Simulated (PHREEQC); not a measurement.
**Phosphoric acid bath**

Solution (25 °C): 0.17 mol H3PO4, 0.018 mol HCl and 3.8e-06 mol H4SiO4 per kg of water. Closed to the air; pH follows from the charge balance.

Model: ion-association model, phreeqc.dat, run in PHREEQC.

**Question.** Give the saturation index SI = log(IAP/K) of Chalcedony (SiO2), SiO2(a) (SiO2), Quartz (SiO2), before anything precipitates. Which could form?

**Answer.** Chalcedony -1.86; SiO2(a) -2.70; Quartz -1.43. All of them are undersaturated. (pH 1.40.)
